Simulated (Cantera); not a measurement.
Cantera with NASA thermochemical tables; ideal gases at 1 bar, condensed phases pure. Values are per mole of reaction as written; species without (g) are pure solids or liquids, kept so even where they would boil at 1 bar.

**Question.** Between 450 and 700 K, where is each reaction favourable under standard conditions?
- 4 CrN + 2 Cr₂O₃ + 3 H₂(g) ⇌ 4 Cr₂N + 6 OH(g)

**Answer.** 
- 4 CrN + 2 Cr₂O₃ + 3 H₂(g) ⇌ 4 Cr₂N + 6 OH(g): ΔG° is 2178 kJ at 450 K and 2020 kJ at 700 K; it stays positive (K < 1). ΔH° is 2457 kJ and ΔS° 624 J/K at 700 K.
